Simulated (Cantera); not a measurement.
Cantera run, input and output.

```python
import numpy as np
import cantera as ct

gas = ct.Solution("gri30.yaml")
gas.TPX = 1525, 2000000, {'CH4': 1, 'O2': 1.54, 'N2': 14}
reactor = ct.IdealGasReactor(gas, energy="on", clone=False)
net = ct.ReactorNet([reactor])
net.rtol, net.atol = 1e-08, 1e-16
show = ['CH4', 'O2', 'HO2', 'H2O', 'CH2O', 'H2O2']
times = np.geomspace(8e-06, 0.3, 12)

steps = ct.SolutionArray(gas, extra=["t"])
rows = []
print(f"{'t/s':>10s}{'T/K':>9s}{'P/Pa':>11s}" + "".join(f"{s:>11s}" for s in show))
for t in times:
    while net.time < t:
        t_next = net.step()
        steps.append(gas.state, t=t_next)
    rows.append([np.interp(t, steps.t, y) for y in (steps.T, steps.P, *steps(*show).X.T)])
    print(f"{t:10.3e}{rows[-1][0]:9.1f}{rows[-1][1]:11.4g}" + "".join(f"{x:11.3e}" for x in rows[-1][2:]))
rate = np.gradient(steps.T, steps.t)
print("integrator steps:", len(steps.t))
if steps.T.max() > steps.T[0] + 200:
    print(f"time of steepest temperature rise: {steps.t[rate.argmax()]:.4e} s")
gas.TPX = 1525, 2000000, {'CH4': 1, 'O2': 1.54, 'N2': 14}
gas.equilibrate("UV")
print(f"equilibrium (UV): T = {gas.T:.1f} K  " + "  ".join(f"{s} {gas[s].X[0]:.3e}" for s in show))
```

Output:

```
       t/s      T/K       P/Pa        CH4         O2        HO2        H2O       CH2O       H2O2
 8.000e-06   1525.0      2e+06  6.044e-02  9.310e-02  3.030e-06  9.373e-06  4.544e-06  1.231e-07
 2.084e-05   1525.2      2e+06  6.033e-02  9.305e-02  3.995e-06  6.783e-05  4.105e-05  1.692e-07
 5.429e-05   1527.6  2.003e+06  5.981e-02  9.276e-02  7.945e-06  4.047e-04  2.241e-04  3.723e-07
 1.414e-04   1552.8  2.038e+06  5.559e-02  9.000e-02  3.309e-05  3.709e-03  1.096e-03  2.148e-06
 3.684e-04   2615.7   3.53e+06  7.563e-12  6.558e-05  1.068e-07  9.605e-02  9.841e-09  4.130e-08
 9.598e-04   2613.5  3.528e+06  7.832e-12  6.357e-05  1.038e-07  9.594e-02  9.913e-09  4.044e-08
 2.500e-03   2612.9  3.527e+06  7.912e-12  6.302e-05  1.030e-07  9.590e-02  9.933e-09  4.020e-08
 6.514e-03   2612.9  3.527e+06  7.914e-12  6.301e-05  1.030e-07  9.590e-02  9.933e-09  4.020e-08
 1.697e-02   2612.9  3.527e+06  7.914e-12  6.301e-05  1.030e-07  9.590e-02  9.933e-09  4.020e-08
 4.421e-02   2612.9  3.527e+06  7.914e-12  6.301e-05  1.030e-07  9.590e-02  9.933e-09  4.020e-08
 1.152e-01   2612.9  3.527e+06  7.914e-12  6.301e-05  1.030e-07  9.590e-02  9.933e-09  4.020e-08
 3.000e-01   2612.9  3.527e+06  7.914e-12  6.301e-05  1.030e-07  9.590e-02  9.933e-09  4.020e-08
integrator steps: 2037
time of steepest temperature rise: 2.0543e-04 s
equilibrium (UV): T = 2612.9 K  CH4 8.904e-12  O2 6.301e-05  HO2 1.030e-07  H2O 9.590e-02  CH2O 9.934e-09  H2O2 4.020e-08
```

Computed with Cantera and GRI-Mech 3.0 (53 species, 325 reactions). The pressure lies above the range GRI-Mech 3.0 was tuned for (to about 10 atm).
